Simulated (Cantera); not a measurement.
An isothermal, constant-pressure homogeneous reactor starts with 1.95 % C₂H₆, 0.371 % O₂, 97.7 % N₂, equivalence ratio 18, at 1550 K and 6.20 bar.

Model: GRI-Mech 3.0 (53 species, 325 reactions), integrated in Cantera. GRI-Mech 3.0 stops at C3 and has no aromatics, soot or wall deposition, so with more carbon than oxygen in the feed, carbon stays in small species such as C2H2 where larger ones or solid carbon would form.

Question: Predict: x(C₂H₆) at 3.00 s; x(CH₄) at 3.00 s; x(CH₂CO) at 3.00 s.

Answer: 
```json
{
 "x(C₂H₆) at 3.00 s": "7.52e-7 (gas-phase equilibrium 1.46e-7)",
 "x(CH₄) at 3.00 s": "0.00256 (gas-phase equilibrium 0.00118)",
 "x(CH₂CO) at 3.00 s": "1.93e-7 (gas-phase equilibrium 5.95e-9)"
}
```
